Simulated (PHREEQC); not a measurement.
PHREEQC input (ion-association model, wateq4f.dat):

```
SOLUTION 1
  temp 25
  units mol/kgw
  pH 7 charge
  N(5) 0.0066
  Cu(2) 0.0033
  S(6) 0.21
  Na 0.42
END
```

Output (species under 1e-08 mol/kgw left out):

```
Initial solution 1.

-----------------------------Solution composition------------------------------

	Elements           Molality       Moles

	Cu(2)             3.300e-03   3.300e-03
	N(5)              6.600e-03   6.600e-03
	Na                4.200e-01   4.200e-01
	S(6)              2.100e-01   2.100e-01

----------------------------Description of solution----------------------------

                                       pH  =   5.665      Charge balance
                                       pe  =   4.000
                        Activity of water  =   0.990
                 Ionic strength (mol/kgw)  =   5.181e-01
                       Mass of water (kg)  =   1.000e+00
                 Total alkalinity (eq/kg)  =   5.070e-13
                       Temperature (°C)  =  25.00
                  Electrical balance (eq)  =   4.257e-13
 Percent error, 100*(Cat-|An|)/(Cat+|An|)  =   0.00
                               Iterations  =   8
                                  Total H  = 1.110125e+02
                                  Total O  = 5.636603e+01

----------------------------Distribution of species----------------------------

                                               Log       Log       Log    mole V
   Species          Molality    Activity  Molality  Activity     Gamma  cm³/mol

   H+              2.835e-06   2.163e-06    -5.547    -5.665    -0.117      0.00
   H2O             5.551e+01   9.901e-01     1.744    -0.004     0.000     18.07
Cu(2)         3.300e-03
   CuSO4           1.901e-03   2.141e-03    -2.721    -2.669     0.052     (0)
   Cu+2            1.388e-03   3.430e-04    -2.858    -3.465    -0.607     (0)
   Cu2(OH)2+2      3.712e-06   1.079e-06    -5.430    -5.967    -0.537     (0)
   CuOH+           2.424e-06   1.570e-06    -5.615    -5.804    -0.189     (0)
   Cu(OH)2         1.332e-06   1.501e-06    -5.875    -5.824     0.052     (0)
N(5)          6.600e-03
   NO3-            6.600e-03   4.025e-03    -2.180    -2.395    -0.215     (0)
Na            4.200e-01
   Na+             3.629e-01   2.570e-01    -0.440    -0.590    -0.150     (0)
   NaSO4-          5.709e-02   3.938e-02    -1.243    -1.405    -0.161     (0)
S(6)          2.100e-01
   SO4-2           1.510e-01   3.057e-02    -0.821    -1.515    -0.694     (0)
   NaSO4-          5.709e-02   3.938e-02    -1.243    -1.405    -0.161     (0)
   CuSO4           1.901e-03   2.141e-03    -2.721    -2.669     0.052     (0)
   HSO4-           9.685e-06   6.431e-06    -5.014    -5.192    -0.178     (0)

------------------------------Saturation indices-------------------------------

  Phase               SI** log IAP   log K(298 K,   1 atm)

  Antlerite         2.44     10.73    8.29  Cu3(OH)4SO4
  Brochantite       3.25     18.59   15.34  Cu4(OH)6SO4
  Chalcanthite     -2.36     -5.00   -2.64  CuSO4:5H2O
  Cu(OH)2          -0.78      7.86    8.64  Cu(OH)2
  Cu2(OH)3NO3      -1.58      7.66    9.24  Cu2(OH)3NO3
  CuOCuSO4         -8.65      2.88   11.53  CuO:CuSO4
  CuSO4            -7.99     -4.98    3.01  CuSO4
  H2(g)           -19.33    -22.48   -3.15  H2
  H2O(g)           -1.51     -0.00    1.51  H2O
  Langite           1.80     18.59   16.79  Cu4(OH)6SO4:H2O
  Mirabilite       -1.62     -2.74   -1.11  Na2SO4:10H2O
  O2(g)           -44.54    -47.43   -2.89  O2
  Tenorite          0.24      7.86    7.62  CuO
  Thenardite       -2.52     -2.69   -0.18  Na2SO4

**For a gas, SI = log10(fugacity). Fugacity = pressure * phi / 1 atm.
  For ideal gases, phi = 1.
```

No solid was allowed to form. The solution is supersaturated, for example in Brochantite, Antlerite, so a real one may precipitate; this is no full list. Species that the database lacks are ignored. Rows of some solids may be left out of the saturation table. The pe isn't typed and stays at its default of 4, so the indices of metals, sulfur and redox gases mean little.
